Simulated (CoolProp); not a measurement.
R1234ze(E) at 293.15 K and 0.325 MPa is throttled through a valve to 0.226 MPa with no heat exchange. Each further row changes one setting.

Values from CoolProp's reference Helmholtz-energy equation of state, Thol 2016.

```tsv
case	temperature change (K)	final density (kg/m³)
as stated	-2.3	11.3
outlet pressure 0.0678 MPa	-5.8	3.30
outlet pressure 0.294 MPa	-0.7	14.9
```
